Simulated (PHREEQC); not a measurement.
# Spent oxide etchant (model solution)

Dissolve 0.068 mol NH4HF2, 0.0002 mol (NH4)2SiF6, 0.00064 mol H3AsO4 and 6.5e-05 mol HCl per kg of water at 25 °C. It is in equilibrium with CO2 at log p = -3.4 (atm). Otherwise closed; pH follows from the charge balance.

Computed with PHREEQC (ion-association model, wateq4f.dat).

Precipitation was switched off in this run.

Task: What pH does the model give?

Result: pH 3.16.

Task: In which forms is As present?

Result: H2AsO4- 90 %, H3AsO4 9.8 % of the As.

Species that the database lacks are ignored. wateq4f.dat counts part of the HF as a dimer, H2F2, which phreeqc.dat doesn't know; its constant is uncertain. SiF6-2 is the database's only silicon fluoride.
